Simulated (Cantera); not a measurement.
A freely propagating, adiabatic, planar premixed flame of C₂H₄ : O₂ : N₂ = 1 : 4.17 : 15.7 (molar parts), unburnt at 500 K and 0.250 bar; multicomponent+Soret transport, grid criteria slope 0.08 and curve 0.16, no radiation.

Cantera simulation using GRI-Mech 3.0 (53 species, 325 reactions); the numbers are that mechanism's predictions, not measurements. GRI-Mech 3.0 was tuned for natural gas; its chemistry of ethylene as a main component is partial and can be far from experiment. Burning velocities carry a grid error of a few per cent, more on coarse grids.

Problem. Predict: laminar burning velocity; thermal thickness; peak x(C₂H₆); peak x(CH₂O).

Solution. 
```json
{
  "laminar_burning_velocity": "163 cm/s",
  "thermal_thickness": "1.06 mm",
  "peak x(C₂H₆)": "0.000171",
  "peak x(CH₂O)": "0.00123"
}
```
